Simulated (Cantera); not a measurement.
Input: 1 mol TEOS, 1.2 mol CO₂, 0.51 mol H₂, 3.7 mol O₃.

Points: T (K) = 575, 675, 775, 875, 975, 1075, 1175, 1275, 1375, 1475, 1575, 1675, 1775, 1875; P (Pa) = 5, 13, 36, 98, 260, 710, 1900, 5100, 14000, 37000, 100000.

Cantera's Mixture.equilibrate('TP', solver="vcs", rtol=1e-11, max_steps=5000) on the NASA tables stopped like this:

```
ERROR: FAILURE its = 5001!

*******************************************************************************
CanteraError thrown by MultiPhase::equilibrate:
VCS solver failed. Return code: -1
*******************************************************************************
```

### Question
What got this run through?

### Answer
One answer among several that fit: The failure is numerical, not chemical. The same input converged with solver="gibbs", rtol=1e-10, max_steps=50000, and the result passed a check of the equilibrium conditions:
```
    575          5  C(gr) + SiO2(Lqz)
    675          5  SiO2(Lqz)
    775          5  SiO2(Lqz)
    875          5  SiO2(hqz)
    975          5  SiO2(hqz)
   1075          5  SiO2(hqz)
   1175          5  SiO2(hqz)
   1275          5  SiO2(hqz)
   1375          5  SiO2(hqz)
   1475          5  SiO2(hqz)
   1575          5  SiO2(hqz)
   1675          5  SiO2(hqz)
   1775          5  SiO2(L)
   1875          5  gas only
    575         13  C(gr) + SiO2(Lqz)
    675         13  SiO2(Lqz)
    775         13  SiO2(Lqz)
    875         13  SiO2(hqz)
    975         13  SiO2(hqz)
   1075         13  SiO2(hqz)
   1175         13  SiO2(hqz)
   1275         13  SiO2(hqz)
   1375         13  SiO2(hqz)
   1475         13  SiO2(hqz)
   1575         13  SiO2(hqz)
   1675         13  SiO2(hqz)
   1775         13  SiO2(L)
   1875         13  gas only
    575         36  C(gr) + SiO2(Lqz)
    675         36  SiO2(Lqz)
    775         36  SiO2(Lqz)
    875         36  SiO2(hqz)
    975         36  SiO2(hqz)
   1075         36  SiO2(hqz)
   1175         36  SiO2(hqz)
   1275         36  SiO2(hqz)
   1375         36  SiO2(hqz)
   1475         36  SiO2(hqz)
   1575         36  SiO2(hqz)
   1675         36  SiO2(hqz)
   1775         36  SiO2(L)
   1875         36  SiO2(L)
    575         98  C(gr) + SiO2(Lqz)
    675         98  C(gr) + SiO2(Lqz)
    775         98  SiO2(Lqz)
    875         98  SiO2(hqz)
    975         98  SiO2(hqz)
   1075         98  SiO2(hqz)
   1175         98  SiO2(hqz)
   1275         98  SiO2(hqz)
   1375         98  SiO2(hqz)
   1475         98  SiO2(hqz)
   1575         98  SiO2(hqz)
   1675         98  SiO2(hqz)
   1775         98  SiO2(L)
   1875         98  SiO2(L)
    575        260  C(gr) + SiO2(Lqz)
    675        260  C(gr) + SiO2(Lqz)
    775        260  SiO2(Lqz)
    875        260  SiO2(hqz)
    975        260  SiO2(hqz)
   1075        260  SiO2(hqz)
   1175        260  SiO2(hqz)
   1275        260  SiO2(hqz)
   1375        260  SiO2(hqz)
   1475        260  SiO2(hqz)
   1575        260  SiO2(hqz)
   1675        260  SiO2(hqz)
   1775        260  SiO2(L)
   1875        260  SiO2(L)
    575        710  C(gr) + SiO2(Lqz)
    675        710  C(gr) + SiO2(Lqz)
    775        710  SiO2(Lqz)
    875        710  SiO2(hqz)
    975        710  SiO2(hqz)
   1075        710  SiO2(hqz)
   1175        710  SiO2(hqz)
   1275        710  SiO2(hqz)
   1375        710  SiO2(hqz)
   1475        710  SiO2(hqz)
   1575        710  SiO2(hqz)
   1675        710  SiO2(hqz)
   1775        710  SiO2(L)
   1875        710  SiO2(L)
    575       1900  C(gr) + SiO2(Lqz)
    675       1900  C(gr) + SiO2(Lqz)
    775       1900  SiO2(Lqz)
    875       1900  SiO2(hqz)
    975       1900  SiO2(hqz)
   1075       1900  SiO2(hqz)
   1175       1900  SiO2(hqz)
   1275       1900  SiO2(hqz)
   1375       1900  SiO2(hqz)
   1475       1900  SiO2(hqz)
   1575       1900  SiO2(hqz)
   1675       1900  SiO2(hqz)
   1775       1900  SiO2(L)
   1875       1900  SiO2(L)
    575       5100  C(gr) + SiO2(Lqz)
    675       5100  C(gr) + SiO2(Lqz)
    775       5100  C(gr) + SiO2(Lqz)
    875       5100  SiO2(hqz)
    975       5100  SiO2(hqz)
   1075       5100  SiO2(hqz)
   1175       5100  SiO2(hqz)
   1275       5100  SiO2(hqz)
   1375       5100  SiO2(hqz)
   1475       5100  SiO2(hqz)
   1575       5100  SiO2(hqz)
   1675       5100  SiO2(hqz)
   1775       5100  SiO2(L)
   1875       5100  SiO2(L)
    575    1.4e+04  C(gr) + SiO2(Lqz)
    675    1.4e+04  C(gr) + SiO2(Lqz)
    775    1.4e+04  C(gr) + SiO2(Lqz)
    875    1.4e+04  SiO2(hqz)
    975    1.4e+04  SiO2(hqz)
   1075    1.4e+04  SiO2(hqz)
   1175    1.4e+04  SiO2(hqz)
   1275    1.4e+04  SiO2(hqz)
   1375    1.4e+04  SiO2(hqz)
   1475    1.4e+04  SiO2(hqz)
   1575    1.4e+04  SiO2(hqz)
   1675    1.4e+04  SiO2(hqz)
   1775    1.4e+04  SiO2(L)
   1875    1.4e+04  SiO2(L)
    575    3.7e+04  C(gr) + SiO2(Lqz)
    675    3.7e+04  C(gr) + SiO2(Lqz)
    775    3.7e+04  C(gr) + SiO2(Lqz)
    875    3.7e+04  C(gr) + SiO2(hqz)
    975    3.7e+04  SiO2(hqz)
   1075    3.7e+04  SiO2(hqz)
   1175    3.7e+04  SiO2(hqz)
   1275    3.7e+04  SiO2(hqz)
   1375    3.7e+04  SiO2(hqz)
   1475    3.7e+04  SiO2(hqz)
   1575    3.7e+04  SiO2(hqz)
   1675    3.7e+04  SiO2(hqz)
   1775    3.7e+04  SiO2(L)
   1875    3.7e+04  SiO2(L)
    575      1e+05  C(gr) + SiO2(Lqz)
    675      1e+05  C(gr) + SiO2(Lqz)
    775      1e+05  C(gr) + SiO2(Lqz)
    875      1e+05  C(gr) + SiO2(hqz)
    975      1e+05  SiO2(hqz)
   1075      1e+05  SiO2(hqz)
   1175      1e+05  SiO2(hqz)
   1275      1e+05  SiO2(hqz)
   1375      1e+05  SiO2(hqz)
   1475      1e+05  SiO2(hqz)
   1575      1e+05  SiO2(hqz)
   1675      1e+05  SiO2(hqz)
   1775      1e+05  SiO2(L)
   1875      1e+05  SiO2(L)
```

The gas is ideal and each condensed phase is pure. The feed counts by its element totals alone. The tables hold silica as quartz up to 1696 K and as liquid above; real silica turns to tridymite and cristobalite and melts near 1996 K.
